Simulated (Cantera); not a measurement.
Cantera run:

```python
import numpy as np
import cantera as ct

gas_names = """
    C CF CF2 CF3 CF4 CH CHF3 CH2 CH2F2 CH3 CH3F CH4 C2 C2F2 C2F4 C2H C2HF C2H2,acetylene C2H2,vinylidene
    C2H3,vinyl C2H4 C2H5 C2H6 C3 C3H3,propargyl C3H4,allene C3H4,propyne C3H4,cyclo- C3H5,allyl
    C3H6,propylene C3H6,cyclo- C3H7,n-propyl C3H7,i-propyl C3H8 C4 C4H2 C4H4,1,3-cyclo- C4H6,butadiene
    C4H6,2-butyne C4H6,cyclo- C4H8,1-butene C4H8,cis2-buten C4H8,tr2-butene C4H8,isobutene C4H8,cyclo-
    C4H9,n-butyl C4H9,i-butyl C4H9,s-butyl C4H9,t-butyl C4H10,isobutane C4H10,n-butane C5 C5H6,1,3cyclo-
    C5H8,cyclo- C5H10,1-pentene C5H10,cyclo- C5H11,pentyl C5H11,t-pentyl C5H12,n-pentane C5H12,i-pentane
    CH3C(CH3)2CH3 C6H2 C6H5,phenyl C6H6 C6H10,cyclo- C6H12,1-hexene C6H12,cyclo- C6H13,n-hexyl
    C7H7,benzyl C7H8 C7H14,1-heptene C7H15,n-heptyl C7H16,n-heptane C8H8,styrene C8H10,ethylbenz
    C8H16,1-octene C8H17,n-octyl C8H18,isooctane C8H18,n-octane C9H19,n-nonyl C10H8,naphthale
    C10H21,n-decyl C12H9,o-bipheny C12H10,bipheny F F2 H HF H2 H2F2 H3F3 H4F4 H5F5 H6F6 H7F7
""".split()
cond_names = """
    C(gr) C6H6(L) C7H8(L) C8H18(L),n-octa
""".split()


def load(file, names, dense=False):
    # The tables refer to 1 bar. Condensed volumes are neglected.
    table = {s.name: s for s in ct.Species.list_from_file(file)}
    out = []
    for n in names:
        d = dict(table[n].input_data)
        d["thermo"] = dict(d["thermo"], **{"reference-pressure": 1e5})
        if dense:
            d["equation-of-state"] = {"model": "constant-volume", "density": "1e6 g/cm^3"}
        out.append(ct.Species.from_dict(d))
    return out


gas = ct.Solution(thermo="ideal-gas", species=load("nasa_gas.yaml", gas_names))
cond = {s.name: ct.Solution(thermo="fixed-stoichiometry", species=[s], name=s.name)
        for s in load("nasa_condensed.yaml", cond_names, dense=True)}
atoms = {
    'C2F6': {'C': 2, 'F': 6},
    'CH4': {'C': 1, 'H': 4},
}
top_T = {'C(gr)': 4500}  # K; cautious upper limits of use, not melting points


def equilibrate(T, P, feed):
    n = {}
    for name, mol in feed.items():
        for a, k in atoms[name].items():
            n[a] = n.get(a, 0.0) + k * mol
    gas.TPX = T, P, n
    mass = sum(n.values()) * gas.mean_molecular_weight
    gas.equilibrate("TP")
    valid = [c for c in cond.values() if c.min_temp <= T <= top_T.get(c.name, c.max_temp)]
    mix = ct.Mixture([(gas, mass / gas.mean_molecular_weight)] + [(c, 0.0) for c in valid])
    mix.T, mix.P = T, P
    mix.equilibrate("TP", solver="vcs", rtol=1e-11, max_steps=5000)
    return mix


results = []
feed = {'C2F6': 1, 'CH4': 0.027}  # mol
P = 1333.22  # Pa
for T in [2598, 2623, 2648, 2673, 2698, 2723, 2748, 2773, 2798, 2823]:
    mix = equilibrate(T, P, feed)
    results.append((T, P, feed, dict(zip(mix.species_names, mix.species_moles))))
    x = sorted(zip(gas.X, gas.species_names), reverse=True)
    print(f"T = {T:g} K  P = {P:g} Pa  gas = {mix.phase_moles(0):.4g} mol")
    print("   x: " + "  ".join(f"{s} {v:.3e}" for v, s in x if v > 0.0001))
    print("   condensed (mol): " + ("  ".join(f"{mix.phase(i).name} {mix.phase_moles(i):.4g}"
          for i in range(1, mix.n_phases) if mix.phase_moles(i) > 1e-12) or "none"))
```

Output:

```
T = 2598 K  P = 1333.22 Pa  gas = 4.5 mol
   x: F 6.292e-01  CF2 3.100e-01  CF 2.744e-02  HF 2.399e-02  CF4 5.370e-03  CF3 3.743e-03  C3 1.614e-04
   condensed (mol): C(gr) 0.4647
T = 2623 K  P = 1333.22 Pa  gas = 4.61 mol
   x: F 6.539e-01  CF2 2.851e-01  CF 3.059e-02  HF 2.342e-02  CF4 3.578e-03  CF3 3.045e-03  C3 2.304e-04
   condensed (mol): C(gr) 0.5373
T = 2648 K  P = 1333.22 Pa  gas = 4.715 mol
   x: F 6.770e-01  CF2 2.609e-01  CF 3.392e-02  HF 2.289e-02  CF3 2.463e-03  CF4 2.372e-03  C3 3.265e-04
   condensed (mol): C(gr) 0.6084
T = 2673 K  P = 1333.22 Pa  gas = 4.816 mol
   x: F 6.983e-01  CF2 2.377e-01  CF 3.742e-02  HF 2.240e-02  CF3 1.981e-03  CF4 1.565e-03  C3 4.596e-04  C 1.153e-04
   condensed (mol): C(gr) 0.6769
T = 2698 K  P = 1333.22 Pa  gas = 4.914 mol
   x: F 7.178e-01  CF2 2.156e-01  CF 4.109e-02  HF 2.195e-02  CF3 1.587e-03  CF4 1.029e-03  C3 6.428e-04  C 1.552e-04
   condensed (mol): C(gr) 0.7413
T = 2723 K  P = 1333.22 Pa  gas = 5.007 mol
   x: F 7.354e-01  CF2 1.949e-01  CF 4.491e-02  HF 2.154e-02  CF3 1.266e-03  C3 8.932e-04  CF4 6.744e-04  C 2.079e-04
   condensed (mol): C(gr) 0.8005
T = 2748 K  P = 1333.22 Pa  gas = 5.097 mol
   x: F 7.512e-01  CF2 1.756e-01  CF 4.888e-02  HF 2.115e-02  C3 1.234e-03  CF3 1.005e-03  CF4 4.407e-04  C 2.768e-04  C2 1.192e-04
   condensed (mol): C(gr) 0.8535
T = 2773 K  P = 1333.22 Pa  gas = 5.182 mol
   x: F 7.652e-01  CF2 1.576e-01  CF 5.298e-02  HF 2.080e-02  C3 1.693e-03  CF3 7.962e-04  C 3.668e-04  CF4 2.874e-04  C2 1.645e-04
   condensed (mol): C(gr) 0.8992
T = 2798 K  P = 1333.22 Pa  gas = 5.264 mol
   x: F 7.773e-01  CF2 1.411e-01  CF 5.720e-02  HF 2.046e-02  C3 2.311e-03  CF3 6.285e-04  C 4.835e-04  C2 2.255e-04  CF4 1.870e-04
   condensed (mol): C(gr) 0.9363
T = 2823 K  P = 1333.22 Pa  gas = 5.342 mol
   x: F 7.875e-01  CF2 1.260e-01  CF 6.153e-02  HF 2.015e-02  C3 3.136e-03  C 6.343e-04  CF3 4.948e-04  C2 3.076e-04  CF4 1.215e-04
   condensed (mol): C(gr) 0.9637
```

These are equilibrium values from Cantera (NASA tables, ideal gas, pure condensed phases), not measurements of a reactor. The feed counts by its element totals alone. Gases not in the tables: C2F6 and larger saturated fluorocarbons.
